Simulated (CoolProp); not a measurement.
The fluid at 293.15 K and 0.31 MPa expands adiabatically to 0.0817 MPa with isentropic efficiency 0.9. The same conditions are run with several fluids, on thermodynamics alone (safety and materials aside).

Values from CoolProp's reference Helmholtz-energy equation of state of each fluid (CHF3 (R23): Penoncello 2003; ammonia: Gao 2020; hydrogen sulfide: Lemmon 2006; ethylene: Smukala 2000).

```tsv
fluid	work (kJ/kg)	final temperature (K)	final phase	final density (kg/m³)
CHF3 (R23)	36.5	237.1	gas	2.94
ammonia	144	235.6	two-phase, vapour fraction 0.975	0.746
hydrogen sulfide	71.5	218.2	gas	1.56
ethylene	89.6	227.5	gas	1.22
```
